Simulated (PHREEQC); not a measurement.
Part of a PHREEQC output (ion-association model, phreeqc.dat) (species under 1e-09 mol/kgw left out):

```
Initial solution 1.

-----------------------------Solution composition------------------------------

	Elements           Molality       Moles

	Cl                4.800e-02   4.800e-02
	Cu(2)             2.400e-02   2.400e-02
	N(5)              2.200e-02   2.200e-02

----------------------------Description of solution----------------------------

                                       pH  =   1.740      Charge balance
                                       pe  =   4.000
    Specific Conductance (µS/cm,  31°C)  = 14206
                        Density (g/cm³)  =   0.99900
                               Volume (L)  =   1.00562
                        Activity of water  =   0.998
                 Ionic strength (mol/kgw)  =   9.089e-02
                       Mass of water (kg)  =   1.000e+00
                 Total alkalinity (eq/kg)  =  -2.200e-02
                       Temperature (°C)  =  31.00
                  Electrical balance (eq)  =   1.187e-12
 Percent error, 100*(Cat-|An|)/(Cat+|An|)  =   0.00
                               Iterations  =   8
                                  Total H  = 1.110344e+02
                                  Total O  = 5.557222e+01

----------------------------Distribution of species----------------------------

                                               Log       Log       Log    mole V
   Species          Molality    Activity  Molality  Activity     Gamma  cm³/mol

   H+              2.200e-02   1.821e-02    -1.658    -1.740    -0.082      0.00
   H2O             5.551e+01   9.981e-01     1.744    -0.001     0.000     18.10
Cl            4.800e-02
   Cl-             4.643e-02   3.582e-02    -1.333    -1.446    -0.113     18.47
   CuCl+           1.522e-03   1.178e-03    -2.818    -2.929    -0.111     -0.48
   CuCl2           2.365e-05   2.415e-05    -4.626    -4.617     0.009     37.41
   CuCl3-          4.400e-09   3.406e-09    -8.357    -8.468    -0.111     (0)
Cu(2)         2.400e-02
   Cu+2            2.245e-02   9.159e-03    -1.649    -2.038    -0.389    -26.02
   CuCl+           1.522e-03   1.178e-03    -2.818    -2.929    -0.111     -0.48
   CuCl2           2.365e-05   2.415e-05    -4.626    -4.617     0.009     37.41
   CuOH+           6.484e-09   5.019e-09    -8.188    -8.299    -0.111     (0)
   CuCl3-          4.400e-09   3.406e-09    -8.357    -8.468    -0.111     (0)
N(5)          2.200e-02
   NO3-            2.200e-02   1.670e-02    -1.658    -1.777    -0.120     30.28

------------------------------Saturation indices-------------------------------

  Phase               SI** log IAP   log K(304 K,   1 atm)

  H2(g)           -11.54    -14.65   -3.11  H2
  H2O(g)           -1.35     -0.00    1.35  H2O
  O2(g)           -58.24    -61.17   -2.93  O2

**For a gas, SI = log10(fugacity). Fugacity = pressure * phi / 1 atm.
  For ideal gases, phi = 1.
```

**Question.** What share of the Cu does its main species hold, and what mean charge does dissolved Cu carry?

**Answer.** Cu+2 holds 94 % of the Cu; over all its species the charge per Cu is 1.93.

No solid was allowed to form. Complexes and solids missing from the database can't appear. Rows of some solids may be left out of the saturation table. The pe isn't typed and stays at its default of 4, so the indices of metals, sulfur and redox gases mean little.
